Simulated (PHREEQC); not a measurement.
PHREEQC input (Pitzer model, pitzer.dat):

```
SOLUTION 1
  temp 25
  units mol/kgw
  pH 7 charge
  S(6) 0.3285
  Mg 0.3
  K 0.057
  Cl 1.2
  Li 1.2
END
```

Output (species under 1e-10 mol/kgw left out):

```
Initial solution 1.

-----------------------------Solution composition------------------------------

	Elements           Molality       Moles

	Cl                1.200e+00   1.200e+00
	K                 5.700e-02   5.700e-02
	Li                1.200e+00   1.200e+00
	Mg                3.000e-01   3.000e-01
	S(6)              3.285e-01   3.285e-01

----------------------------Description of solution----------------------------

                                       pH  =   6.625      Charge balance
                                       pe  =   4.000
    Specific Conductance (µS/cm,  25°C)  = 90752
                        Density (g/cm³)  =   1.06210
                               Volume (L)  =   1.02810
                        Activity of water  =   0.947
                 Ionic strength (mol/kgw)  =   2.485e+00
                       Mass of water (kg)  =   1.000e+00
                 Total alkalinity (eq/kg)  =   2.574e-14
                       Temperature (°C)  =  25.00
                  Electrical balance (eq)  =  -1.940e-10
 Percent error, 100*(Cat-|An|)/(Cat+|An|)  =  -0.00
                               Iterations  =   9
                         Gamma iterations  =   4
                      Osmotic coefficient  =   0.98715
                         Density of water  =   0.99704
                                  Total H  = 1.110124e+02
                                  Total O  = 5.682022e+01

----------------------------Distribution of species----------------------------

                                                    MacInnes  MacInnes
                                MacInnes       Log       Log       Log    mole V
   Species          Molality    Activity  Molality  Activity     Gamma  cm³/mol

   H+              2.317e-07   2.372e-07    -6.635    -6.625     0.010      0.00
   OH-             1.762e-07   4.040e-08    -6.754    -7.394    -0.640      0.06
   H2O             5.551e+01   9.466e-01     1.744    -0.024     0.000     18.07
Cl            1.200e+00
   Cl-             1.200e+00   6.839e-01     0.079    -0.165    -0.244     19.42
K             5.700e-02
   K+              5.700e-02   4.114e-02    -1.244    -1.386    -0.142     10.56
Li            1.200e+00
   Li+             1.200e+00   1.320e+00     0.079     0.121     0.041     -0.18
Mg            3.000e-01
   Mg+2            3.000e-01   8.976e-02    -0.523    -1.047    -0.524    -19.37
   MgOH+           6.731e-07   5.561e-07    -6.172    -6.255    -0.083     (0)
S(6)          3.285e-01
   SO4-2           3.285e-01   9.894e-03    -0.483    -2.005    -1.521     22.08
   HSO4-           6.176e-07   2.236e-07    -6.209    -6.651    -0.441     41.52

------------------------------Saturation indices-------------------------------

  Phase               SI** log IAP   log K(298 K,   1 atm)

  Arcanite         -2.90     -4.78   -1.88  K2SO4
  Bischofite       -6.11     -1.52    4.59  MgCl2:6H2O
  Brucite          -4.95    -15.83  -10.88  Mg(OH)2
  Carnallite       -7.49     -3.07    4.42  KMgCl3:6H2O
  Epsomite         -1.37     -3.22   -1.85  MgSO4:7H2O
  H2O(g)           -1.53     -0.02    1.50  H2O
  Hexahydrite      -1.63     -3.19   -1.57  MgSO4:6H2O
  Kainite          -4.48     -4.67   -0.19  KMgClSO4:3H2O
  Kieserite        -2.81     -3.08   -0.27  MgSO4:H2O
  Leonhardite      -2.26     -3.15   -0.89  MgSO4:4H2O
  Leonite          -3.94     -7.92   -3.98  K2Mg(SO4)2:4H2O
  MgCl2_2H2O      -15.98     -1.42   14.56  MgCl2:2H2O
  MgCl2_4H2O       -8.45     -1.47    6.98  MgCl2:4H2O
  Misenite        -54.06    -64.87  -10.81  K8H6(SO4)7
  Pentahydrite     -1.89     -3.17   -1.28  MgSO4:5H2O
  Schoenite        -3.64     -7.97   -4.33  K2Mg(SO4)2:6H2O
  Sylvite          -2.45     -1.55    0.90  KCl

**For a gas, SI = log10(fugacity). Fugacity = pressure * phi / 1 atm.
  For ideal gases, phi = 1.
```

No solid was allowed to form. Rows of some solids may be left out of the saturation table. The pe isn't typed and stays at its default of 4, so the indices of metals, sulfur and redox gases mean little.
